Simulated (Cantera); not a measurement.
A perfectly stirred reactor is fed with C2H6 : O2 : N2 = 0.021 : 0.003 : 1 (molar parts), equivalence ratio 25, at 73000 Pa; it is held at 1350 K, and followed from long to short residence time.

Detailed kinetics in Cantera: GRI-Mech 3.0 (53 species, 325 reactions). GRI-Mech 3.0 stops at C3 and has no aromatics, soot or wall deposition, so with more carbon than oxygen in the feed, carbon stays in small species such as C2H2 where larger ones or solid carbon would form.

Task: What does this change do: C2H6 0.021 to 0.15 parts?

Result: 
```tsv
quantity	before	after
x(C2H6) at τ = 1.00 s	0.000109	0.000529
x(O2) at τ = 1.00 s	0.000128	3.13e-5
x(C2H2) at τ = 1.00 s	0.0145	0.0736
x(CH4) at τ = 1.00 s	0.00449	0.0317
x(CH2O) at τ = 1.00 s	9.00e-7	9.04e-7
x(C2H6) at τ = 25.0 ms	0.00142	0.00705
x(O2) at τ = 25.0 ms	0.000717	0.000214
x(C2H2) at τ = 25.0 ms	0.00917	0.0466
x(CH4) at τ = 25.0 ms	0.00423	0.0291
x(CH2O) at τ = 25.0 ms	1.36e-5	1.45e-5
```
